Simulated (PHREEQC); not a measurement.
Part of a PHREEQC output (ion-association model, wateq4f.dat) (species under 1e-09 mol/kgw left out):

```
Initial solution 1.

-----------------------------Solution composition------------------------------

	Elements           Molality       Moles

	F                 1.213e-01   1.213e-01
	Na                1.300e-03   1.300e-03

----------------------------Description of solution----------------------------

                                       pH  =   2.107      Charge balance
                                       pe  =   4.000
                        Activity of water  =   0.998
                 Ionic strength (mol/kgw)  =   9.851e-03
                       Mass of water (kg)  =   1.000e+00
                 Total alkalinity (eq/kg)  =  -1.200e-01
                       Temperature (°C)  =  20.00
                  Electrical balance (eq)  =  -1.758e-15
 Percent error, 100*(Cat-|An|)/(Cat+|An|)  =  -0.00
                               Iterations  =   9
                                  Total H  = 1.111324e+02
                                  Total O  = 5.550622e+01

----------------------------Distribution of species----------------------------

                                               Log       Log       Log    mole V
   Species          Molality    Activity  Molality  Activity     Gamma  cm³/mol

   H+              8.556e-03   7.824e-03    -2.068    -2.107    -0.039      0.00
   H2O             5.551e+01   9.981e-01     1.744    -0.001     0.000     18.05
F             1.213e-01
   HF              7.459e-02   7.476e-02    -1.127    -1.126     0.001     (0)
   H2F2            1.736e-02   1.740e-02    -1.760    -1.759     0.001     (0)
   F-              7.726e-03   6.965e-03    -2.112    -2.157    -0.045     (0)
   HF2-            2.125e-03   1.916e-03    -2.673    -2.718    -0.045     (0)
   NaF             4.684e-06   4.694e-06    -5.329    -5.328     0.001     (0)
Na            1.300e-03
   Na+             1.295e-03   1.171e-03    -2.888    -2.931    -0.044     (0)
   NaF             4.684e-06   4.694e-06    -5.329    -5.328     0.001     (0)

------------------------------Saturation indices-------------------------------

  Phase               SI** log IAP   log K(293 K,   1 atm)

  H2(g)           -12.21    -15.34   -3.13  H2
  H2O(g)           -1.64     -0.00    1.64  H2O
  O2(g)           -60.49    -63.34   -2.85  O2

**For a gas, SI = log10(fugacity). Fugacity = pressure * phi / 1 atm.
  For ideal gases, phi = 1.
```

Q: What share of the F does its main species hold, and what mean charge does dissolved F carry?

A: HF holds 61 % of the F; over all its species the charge per F is -0.08.

This is a speciation only: nothing precipitates in the calculation. wateq4f.dat counts part of the HF as a dimer, H2F2, which phreeqc.dat doesn't know; its constant is uncertain. Rows of some solids may be left out of the saturation table. The pe isn't typed and stays at its default of 4, so the indices of metals, sulfur and redox gases mean little.
